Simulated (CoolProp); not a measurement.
CF3OCH3 (HFE-143m) along the isotherm 146.85 °C: Z from the reference equation and from simpler models built on Tc = 104.8 °C, pc = 3.645 MPa, ω = 0.289; each cubic takes its own stable root.

Model: reference Helmholtz-energy equation of state, Akasaka 2012, in CoolProp.

| p (MPa) | phase | reference | van der Waals | Redlich-Kwong | Peng-Robinson |
|---|---|---|---|---|---|
| 0.456 | gas | 0.9679 | 0.9707 | 0.9682 | 0.9660 |
| 0.911 | gas | 0.9348 | 0.9400 | 0.9353 | 0.9315 |
| 1.37 | gas | 0.9003 | 0.9074 | 0.9010 | 0.8959 |
| 1.82 | gas | 0.8652 | 0.8735 | 0.8659 | 0.8601 |
| 2.28 | gas | 0.8279 | 0.8364 | 0.8284 | 0.8228 |
| 2.73 | gas | 0.7899 | 0.7973 | 0.7900 | 0.7853 |
| 3.19 | gas | 0.7494 | 0.7536 | 0.7485 | 0.7460 |
| 3.64 | gas | 0.7078 | 0.7061 | 0.7055 | 0.7067 |
| 4.1 | supercritical | 0.6634 | 0.6511 | 0.6589 | 0.6658 |
| 4.56 | supercritical | 0.6170 | 0.5877 | 0.6096 | 0.6248 |
| 5.01 | supercritical | 0.5705 | 0.5205 | 0.5604 | 0.5855 |
| 5.47 | supercritical | 0.5238 | 0.4696 | 0.5137 | 0.5481 |
